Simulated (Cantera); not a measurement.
A freely propagating, adiabatic, planar premixed flame of C2H6 : O2 : N2 = 1 : 2.5 : 8.5 (molar parts), equivalence ratio 1.4, unburnt at 300 K and 120000 Pa; mixture-averaged transport, grid criteria slope 0.08 and curve 0.16, no radiation.

Cantera simulation using GRI-Mech 3.0 (53 species, 325 reactions); the numbers are that mechanism's predictions, not measurements. Burning velocities carry a grid error of a few per cent, more on coarse grids.

x: mole fraction of selected species; z is measured from the peak of heat release.

```csv
z (mm),T (K),u (m/s),x C2H6,x O2,x O,x C2H4,x CH3,x NO
-1.16,300,0.325,0.0832,0.208,<1e-8,8.70e-8,<1e-8,<1e-8
-0.771,302,0.328,0.0829,0.207,<1e-8,2.93e-6,<1e-8,<1e-8
-0.578,313,0.342,0.0822,0.205,<1e-8,3.03e-5,<1e-8,<1e-8
-0.385,418,0.466,0.0788,0.194,<1e-8,0.000569,1.20e-8,[?]
-0.193,950,1.11,0.0524,0.140,5.38e-7,0.00602,0.000106,[?]
-0.0963,1391,1.67,0.0215,0.0896,2.04e-5,0.00975,0.00173,[?]
0,1776,2.18,0.00140,0.0397,0.000192,0.00440,0.00297,[?]
0.0963,1964,2.42,9.20e-6,0.0128,0.000317,0.000325,0.000982,[?]
0.193,2025,2.50,1.51e-7,0.00386,0.000278,1.23e-5,0.000247,[?]
0.385,2055,2.52,<1e-8,0.000547,0.000200,5.50e-8,1.76e-5,[?]
0.771,2071,2.54,<1e-8,0.000180,0.000139,<1e-8,4.01e-7,[?]
1.54,2087,2.56,<1e-8,0.000103,8.17e-5,<1e-8,<1e-8,0.000105
3.08,2103,2.57,<1e-8,4.82e-5,3.80e-5,<1e-8,<1e-8,0.000108
```

Question: Complete the blanks.

Answer: 
- -0.385, x NO: 1.21e-7
- -0.193, x NO: 4.08e-6
- -0.0963, x NO: 1.13e-5
- 0, x NO: 2.14e-5
- 0.0963, x NO: 3.74e-5
- 0.193, x NO: 5.43e-5
- 0.385, x NO: 7.69e-5
- 0.771, x NO: 9.50e-5
